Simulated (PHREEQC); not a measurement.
PHREEQC input (ion-association model, phreeqc.dat):

```
SOLUTION 1
  temp 25
  units mol/kgw
  pH 7 charge
  N(5) 0.012159
  Al 5.3e-05
  B 0.0022
END
```

Output (species under 1e-10 mol/kgw left out):

```
Initial solution 1.

-----------------------------Solution composition------------------------------

	Elements           Molality       Moles

	Al                5.300e-05   5.300e-05
	B                 2.200e-03   2.200e-03
	N(5)              1.216e-02   1.216e-02

----------------------------Description of solution----------------------------

                                       pH  =   1.963      Charge balance
                                       pe  =   4.000
    Specific Conductance (µS/cm,  25°C)  = 4693
                        Density (g/cm³)  =   0.99750
                               Volume (L)  =   1.00341
                        Activity of water  =   1.000
                 Ionic strength (mol/kgw)  =   1.232e-02
                       Mass of water (kg)  =   1.000e+00
                 Total alkalinity (eq/kg)  =  -1.200e-02
                       Temperature (°C)  =  25.00
                  Electrical balance (eq)  =   3.068e-18
 Percent error, 100*(Cat-|An|)/(Cat+|An|)  =   0.00
                               Iterations  =  14
                                  Total H  = 1.110310e+02
                                  Total O  = 5.554929e+01

----------------------------Distribution of species----------------------------

                                               Log       Log       Log    mole V
   Species          Molality    Activity  Molality  Activity     Gamma  cm³/mol

   H+              1.200e-02   1.088e-02    -1.921    -1.963    -0.043      0.00
   H2O             5.551e+01   9.996e-01     1.744    -0.000     0.000     18.07
Al            5.300e-05
   Al+3            5.297e-05   2.190e-05    -4.276    -4.660    -0.384    -41.82
   AlOH+2          3.090e-08   1.999e-08    -7.510    -7.699    -0.189    -27.52
B             2.200e-03
   H3BO3           2.200e-03   2.206e-03    -2.658    -2.656     0.001     39.23
   H2BO3-          1.307e-10   1.167e-10    -9.884    -9.933    -0.049     (0)
N(5)          1.216e-02
   NO3-            1.216e-02   1.081e-02    -1.915    -1.966    -0.051     29.57

------------------------------Saturation indices-------------------------------

  Phase               SI** log IAP   log K(298 K,   1 atm)

  Al(OH)3(a)       -9.57      1.23   10.80  Al(OH)3
  Gibbsite         -6.88      1.23    8.11  Al(OH)3
  H2(g)           -11.98    -15.08   -3.10  H2
  H2O(g)           -1.50     -0.00    1.50  H2O
  O2(g)           -59.33    -62.23   -2.89  O2

**For a gas, SI = log10(fugacity). Fugacity = pressure * phi / 1 atm.
  For ideal gases, phi = 1.
```

Precipitation was switched off in this run. Species that the database lacks are ignored. Rows of some solids may be left out of the saturation table. The pe isn't typed and stays at its default of 4, so the indices of metals, sulfur and redox gases mean little.
